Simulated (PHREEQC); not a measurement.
# Acid mine or pickling water

A made-up water analysis in mmol/kgw, 25 °C, pH 3.14, pe 8.7: Na 19; K 2.3; Ca 13.4; Mg 2.52; Cl 3.4; S(6) 26.5; Al 0.0255; Fe(3) 0.442.

Valence states are taken as typed.

Model: ion-association model, wateq4f.dat, run in PHREEQC.

Task: Give the saturation index SI = log(IAP/K) of Gibbsite (Al(OH)3), Halite (NaCl), Gypsum (CaSO4:2H2O), Goethite (FeOOH), before anything precipitates. Which could form?

Result: Gibbsite -4.91; Halite -5.98; Gypsum +0.01; Goethite +4.88. Supersaturated: Gypsum, Goethite. (pH 3.14.)
